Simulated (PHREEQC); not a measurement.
PHREEQC input (ion-association model, wateq4f.dat):

```
SOLUTION 1
  temp 25
  units mol/kgw
  pH 7 charge
  F 0.17108
  Si 0.00018
  N(-3) 0.00036
END
```

Output (species under 1e-10 mol/kgw left out):

```
Initial solution 1.

-----------------------------Solution composition------------------------------

	Elements           Molality       Moles

	F                 1.711e-01   1.711e-01
	N(-3)             3.600e-04   3.600e-04
	Si                1.800e-04   1.800e-04

----------------------------Description of solution----------------------------

                                       pH  =   2.008      Charge balance
                                       pe  =   4.000
                        Activity of water  =   0.997
                 Ionic strength (mol/kgw)  =   1.134e-02
                       Mass of water (kg)  =   1.000e+00
                 Total alkalinity (eq/kg)  =  -1.707e-01
                       Temperature (°C)  =  25.00
                  Electrical balance (eq)  =  -5.961e-14
 Percent error, 100*(Cat-|An|)/(Cat+|An|)  =  -0.00
                               Iterations  =  18
                                  Total H  = 1.111839e+02
                                  Total O  = 5.550622e+01

----------------------------Distribution of species----------------------------

                                               Log       Log       Log    mole V
   Species          Molality    Activity  Molality  Activity     Gamma  cm³/mol

   H+              1.080e-02   9.818e-03    -1.967    -2.008    -0.041      0.00
   H2O             5.551e+01   9.974e-01     1.744    -0.001     0.000     18.07
F             1.711e-01
   HF              1.019e-01   1.022e-01    -0.992    -0.991     0.001     (0)
   H2F2            2.713e-02   2.720e-02    -1.567    -1.565     0.001     (0)
   F-              7.757e-03   6.939e-03    -2.110    -2.159    -0.048     (0)
   HF2-            3.041e-03   2.720e-03    -2.517    -2.565    -0.048     (0)
   SiF6-2          1.800e-04   1.176e-04    -3.745    -3.930    -0.185     (0)
N(-3)         3.600e-04
   NH4+            3.600e-04   3.228e-04    -3.444    -3.491    -0.047     (0)
Si            1.800e-04
   SiF6-2          1.800e-04   1.176e-04    -3.745    -3.930    -0.185     (0)

------------------------------Saturation indices-------------------------------

  Phase               SI** log IAP   log K(298 K,   1 atm)

  Chalcedony       -9.58    -13.13   -3.55  SiO2
  Cristobalite     -9.54    -13.13   -3.59  SiO2
  H2(g)           -12.02    -15.17   -3.15  H2
  H2O(g)           -1.51     -0.00    1.51  H2O
  NH3(g)          -12.50    -10.73    1.77  NH3
  O2(g)           -59.16    -62.05   -2.89  O2
  Quartz           -9.15    -13.13   -3.98  SiO2
  Silicagel       -10.11    -13.13   -3.02  SiO2
  SiO2(a)         -10.42    -13.13   -2.71  SiO2

**For a gas, SI = log10(fugacity). Fugacity = pressure * phi / 1 atm.
  For ideal gases, phi = 1.
```

No solid was allowed to form. Species that the database lacks are ignored. wateq4f.dat counts part of the HF as a dimer, H2F2, which phreeqc.dat doesn't know; its constant is uncertain. SiF6-2 is the database's only silicon fluoride. Rows of some solids may be left out of the saturation table. The pe isn't typed and stays at its default of 4, so the indices of metals, sulfur and redox gases mean little.
